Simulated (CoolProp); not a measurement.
The fluid at 293.15 K and 6.31 MPa (liquid) is heated at constant pressure to 355.9 K. The same conditions are run with several fluids, on thermodynamics alone (safety and materials aside).

The numbers come from the reference Helmholtz-energy equation of state of each fluid (R1123: Akasaka 2020; octamethyltrisiloxane (MDM): Thol 2017; cis-2-butene: Lemmon 2005; isopentane: Lemmon 2006; carbonyl sulfide: Lemmon 2006) in CoolProp.

```
fluid                        heat (kJ/kg)  final phase  final density (kg/m³)
---------------------------  ------------  -----------  ---------------------
R1123                                   ?            ?                      ?
octamethyltrisiloxane (MDM)           115       liquid                    769
cis-2-butene                            ?       liquid                      ?
isopentane                              ?       liquid                      ?
carbonyl sulfide                     92.4       liquid                    803
```

Question: Some entries are withheld; supply them.

Answer: 
- R1123, heat (kJ/kg): 151
- R1123, final phase: supercritical
- R1123, final density (kg/m³): 383
- cis-2-butene, heat (kJ/kg): 146
- cis-2-butene, final density (kg/m³): 554
- isopentane, heat (kJ/kg): 149
- isopentane, final density (kg/m³): 565
